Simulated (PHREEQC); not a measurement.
## Ultrapure water in contact with air or piping: speciation

Model water analysis in mg/L, 25 °C, pH 5.89, pe 11:

```csv
constituent,mg/L
Na,0.0608
K,0.000328
Ca,0.121
Mg,0.0233
Cl,0.162
S(6) as SO4,0.106
Alkalinity as HCO3,0.247
Pb,0.00196
Cd,0.0252
Li,0.00106
Ba,0.000769
```

Valence states are taken as typed.

All values are PHREEQC results (ion-association model, phreeqc.dat), not measurements.

Each row changes one thing in this solution. No solid was allowed to form.

| case | CO2 (mol/kgw) | HCO3- (mol/kgw) | CO3-2 (mol/kgw) | PbOH+ (mol/kgw) | HSO4- (mol/kgw) | SI of Otavite (CdCO3) | SI of Barite (BaSO4) |
|---|---|---|---|---|---|---|---|
| as made | 1.54e-5 | 5.33e-6 | 1.97e-10 | 1.38e-10 | 1.36e-10 | -4.27 | -4.38 |
| pH from 5.89 to 6.19 at the same alkalinity | 6.76e-6 | 4.68e-6 | 3.45e-10 | 2.71e-10 | 6.82e-11 | -4.03 | -4.38 |
| all concentrations times 2 at the same typed pH | 2.70e-5 | 9.38e-6 | 3.49e-10 | 2.73e-10 | 2.70e-10 | -3.73 | -3.79 |
| temperature from 25 to 5 °C at the same typed pH | 2.25e-5 | 5.34e-6 | 1.17e-10 | 1.38e-10 | 9.15e-11 | -4.50 | -4.17 |
| Na from 0.0608 to 0.0304 mg/L | 1.54e-5 | 5.33e-6 | 1.97e-10 | 1.38e-10 | 1.36e-10 | -4.27 | -4.38 |

Complexes and solids missing from the database can't appear. At this temperature some constants are extrapolated from 25 °C, and those without enthalpy data are left unchanged.
